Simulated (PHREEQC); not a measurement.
Make-up at 25 °C: 22 mmol/kgw (NH4)2SO4, 0.9 mmol/kgw NaCl and 38 mmol/kgw FeCl2. Closed to the air; pH follows from the charge balance.

Model: ion-association model, phreeqc.dat, run in PHREEQC.

### Question
Give the saturation index SI = log(IAP/K) of Melanterite (FeSO4:7H2O), Halite (NaCl), before anything precipitates. Which could form?

### Answer
Melanterite -2.16; Halite -5.99. All of them are undersaturated. (pH 5.47.)
